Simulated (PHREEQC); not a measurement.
Part of a PHREEQC output (ion-association model, wateq4f.dat) (species under 1e-09 mol/kgw left out):

```
Initial solution 1.

-----------------------------Solution composition------------------------------

	Elements           Molality       Moles

	Cl                1.320e-03   1.320e-03
	Cu(2)             5.800e-03   5.800e-03
	Na                1.100e-03   1.100e-03
	S(6)              6.120e-03   6.120e-03
	Zn                1.100e-04   1.100e-04

----------------------------Description of solution----------------------------

                                       pH  =   3.346      Charge balance
                                       pe  =   4.000
                        Activity of water  =   1.000
                 Ionic strength (mol/kgw)  =   1.951e-02
                       Mass of water (kg)  =   1.000e+00
                 Total alkalinity (eq/kg)  =  -6.400e-04
                       Temperature (°C)  =  25.00
                  Electrical balance (eq)  =   4.171e-13
 Percent error, 100*(Cat-|An|)/(Cat+|An|)  =   0.00
                               Iterations  =   8
                                  Total H  = 1.110131e+02
                                  Total O  = 5.553070e+01

----------------------------Distribution of species----------------------------

                                               Log       Log       Log    mole V
   Species          Molality    Activity  Molality  Activity     Gamma  cm³/mol

   H+              5.068e-04   4.512e-04    -3.295    -3.346    -0.050      0.00
   H2O             5.551e+01   9.998e-01     1.744    -0.000     0.000     18.07
Cl            1.320e-03
   Cl-             1.311e-03   1.139e-03    -2.883    -2.944    -0.061     (0)
   CuCl+           9.217e-06   8.024e-06    -5.035    -5.096    -0.060     (0)
   ZnCl+           1.670e-07   1.454e-07    -6.777    -6.837    -0.060     (0)
   CuCl2           4.884e-09   4.906e-09    -8.311    -8.309     0.002     (0)
Cu(2)         5.800e-03
   Cu+2            4.380e-03   2.618e-03    -2.359    -2.582    -0.223     (0)
   CuSO4           1.411e-03   1.417e-03    -2.850    -2.848     0.002     (0)
   CuCl+           9.217e-06   8.024e-06    -5.035    -5.096    -0.060     (0)
   CuOH+           6.663e-08   5.801e-08    -7.176    -7.237    -0.060     (0)
   CuCl2           4.884e-09   4.906e-09    -8.311    -8.309     0.002     (0)
   Cu2(OH)2+2      2.547e-09   1.472e-09    -8.594    -8.832    -0.238     (0)
Na            1.100e-03
   Na+             1.086e-03   9.483e-04    -2.964    -3.023    -0.059     (0)
   NaSO4-          1.437e-05   1.260e-05    -4.842    -4.900    -0.057     (0)
S(6)          6.120e-03
   SO4-2           4.530e-03   2.652e-03    -2.344    -2.576    -0.233     (0)
   CuSO4           1.411e-03   1.417e-03    -2.850    -2.848     0.002     (0)
   HSO4-           1.333e-04   1.163e-04    -3.875    -3.934    -0.059     (0)
   ZnSO4           2.936e-05   2.949e-05    -4.532    -4.530     0.002     (0)
   NaSO4-          1.437e-05   1.260e-05    -4.842    -4.900    -0.057     (0)
   Zn(SO4)2-2      1.100e-06   6.357e-07    -5.959    -6.197    -0.238     (0)
Zn            1.100e-04
   Zn+2            7.937e-05   4.745e-05    -4.100    -4.324    -0.223     (0)
   ZnSO4           2.936e-05   2.949e-05    -4.532    -4.530     0.002     (0)
   Zn(SO4)2-2      1.100e-06   6.357e-07    -5.959    -6.197    -0.238     (0)
   ZnCl+           1.670e-07   1.454e-07    -6.777    -6.837    -0.060     (0)

------------------------------Saturation indices-------------------------------

  Phase               SI** log IAP   log K(298 K,   1 atm)

  Antlerite        -5.23      3.06    8.29  Cu3(OH)4SO4
  Atacamite        -5.41      1.93    7.34  Cu2(OH)3Cl
  Bianchite        -5.14     -6.90   -1.76  ZnSO4:6H2O
  Brochantite      -8.17      7.17   15.34  Cu4(OH)6SO4
  Chalcanthite     -2.52     -5.16   -2.64  CuSO4:5H2O
  Cu(OH)2          -4.53      4.11    8.64  Cu(OH)2
  CuOCuSO4        -12.58     -1.05   11.53  CuO:CuSO4
  CuSO4            -8.17     -5.16    3.01  CuSO4
  Goslarite        -4.94     -6.90   -1.96  ZnSO4:7H2O
  H2(g)           -14.69    -17.84   -3.15  H2
  H2O(g)           -1.51     -0.00    1.51  H2O
  Halite           -7.55     -5.97    1.58  NaCl
  Langite          -9.62      7.17   16.79  Cu4(OH)6SO4:H2O
  Melanothallite  -12.20     -8.47    3.73  CuCl2
  Mirabilite       -7.51     -8.62   -1.11  Na2SO4:10H2O
  O2(g)           -53.81    -56.70   -2.89  O2
  Tenorite         -3.51      4.11    7.62  CuO
  Thenardite       -8.44     -8.62   -0.18  Na2SO4
  Zincite(c)       -8.77      2.37   11.14  ZnO
  Zincosite        -9.91     -6.90    3.01  ZnSO4
  Zn(OH)2-a       -10.08      2.37   12.45  Zn(OH)2
  Zn(OH)2-b        -9.38      2.37   11.75  Zn(OH)2
  Zn(OH)2-c        -9.83      2.37   12.20  Zn(OH)2
  Zn(OH)2-e        -9.13      2.37   11.50  Zn(OH)2
  Zn(OH)2-g        -9.34      2.37   11.71  Zn(OH)2
  Zn2(OH)2SO4     -12.03     -4.53    7.50  Zn2(OH)2SO4
  Zn2(OH)3Cl      -16.75     -1.55   15.20  Zn2(OH)3Cl
  Zn3O(SO4)2      -30.45    -11.43   19.02  ZnO:2ZnSO4
  Zn4(OH)6SO4     -28.20      0.20   28.40  Zn4(OH)6SO4
  Zn5(OH)8Cl2     -39.24     -0.74   38.50  Zn5(OH)8Cl2
  ZnCl2           -17.24    -10.21    7.03  ZnCl2
  ZnMetal         -38.08    -12.32   25.76  Zn
  ZnO(a)           -8.94      2.37   11.31  ZnO
  ZnSO4:H2O        -6.33     -6.90   -0.57  ZnSO4:H2O

**For a gas, SI = log10(fugacity). Fugacity = pressure * phi / 1 atm.
  For ideal gases, phi = 1.
```

Question: What share of the Zn does its main species hold, and what mean charge does dissolved Zn carry?

Answer: Zn+2 holds 72 % of the Zn; over all its species the charge per Zn is 1.42.

This is a speciation only: nothing precipitates in the calculation. Complexes and solids missing from the database can't appear. Rows of some solids may be left out of the saturation table. The pe isn't typed and stays at its default of 4, so the indices of metals, sulfur and redox gases mean little.
